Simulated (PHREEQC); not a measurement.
## Brine (model solution)

Consider water at 25 °C with 2.4 mol/kgw MgCl2, 0.04 mol/kgw NaHCO3 and 0.23 mol/kgw KBr. Closed to the air; pH follows from the charge balance.

Computed with PHREEQC (Pitzer model, pitzer.dat).

Give the saturation index SI = log(IAP/K) of Sylvite (KCl), Halite (NaCl), Brucite (Mg(OH)2), Kalicinite (KHCO3), Bischofite (MgCl2:6H2O), before anything precipitates. Which could form?

Sylvite -0.99; Halite -2.07; Brucite -3.98; Kalicinite -3.28; Bischofite -2.95. All of them are undersaturated. (pH 6.03.)

In brines, pH and single-ion activities rest on the MacInnes convention.

A positive SI says that a solid can form, not how fast.
